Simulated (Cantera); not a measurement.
Standard-state values (1 bar) from the NASA 1993 polynomials, evaluated with Cantera. Values are per mole of reaction as written; species without (g) are pure solids or liquids, kept so even where they would boil at 1 bar. FeS: taken at fixed stoichiometry.

Fe + S ⇌ FeS, with ΔH° = -101.8 kJ and ΔS° = 0.5 J/K at 300 K.

Question: How far is the shortcut ΔG° ≈ ΔH°(300 K) − T·ΔS°(300 K) from the full temperature-dependent value at 600, 650, 700, 750, 800, 850, 900, 950, 1000 K?

Answer: 
```
T (K)  shortcut (kJ)  full (kJ)  difference (kJ)  difference in log10 K     condensed phases
-----  -------------  ---------  ---------------  ---------------------  -------------------
600           -102.1     -103.0              0.8                  -0.07  Fe(α), S(l), FeS(s)
650           -102.1     -103.2              1.1                  -0.09  Fe(α), S(l), FeS(s)
700           -102.2     -103.5              1.3                  -0.10  Fe(α), S(l), FeS(s)
750           -102.2     -103.8              1.6                  -0.11  Fe(α), S(l), FeS(s)
800           -102.2     -104.0              1.8                  -0.11  Fe(α), S(l), FeS(s)
850           -102.2     -104.2              1.9                  -0.12  Fe(α), S(l), FeS(s)
900           -102.3     -104.3              2.0                  -0.12  Fe(α), S(l), FeS(s)
950           -102.3     -104.4              2.1                  -0.12  Fe(α), S(l), FeS(s)
1000          -102.3     -104.5              2.1                  -0.11  Fe(α), S(l), FeS(s)
```
The shortcut ignores heat capacities and the phase changes listed.
